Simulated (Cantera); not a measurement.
Source: NASA polynomial tables (part measured, part estimated), evaluated in Cantera. Values are per mole of reaction as written; species without (g) are pure solids or liquids, kept so even where they would boil at 1 bar.

3 F2(g) + CaS = Ca(g) + SF6(g), with ΔH° = -569.5 kJ and ΔS° = -218.7 J/K at 300 K.

Task: How far is the shortcut ΔG° ≈ ΔH°(300 K) − T·ΔS°(300 K) from the full temperature-dependent value at 1973, 2073, 2173, 2273, 2373, 2473 K?

Result: 
```csv
T (K),shortcut (kJ),full (kJ),difference (kJ),difference in log10 K
1973,-138.1,-130.3,-7.7,0.20
2073,-116.2,-108.2,-8.0,0.20
2173,-94.3,-86.0,-8.3,0.20
2273,-72.5,-63.9,-8.6,0.20
2373,-50.6,-41.8,-8.8,0.19
2473,-28.7,-19.6,-9.1,0.19
```
The shortcut ignores the heat-capacity change of the reaction.
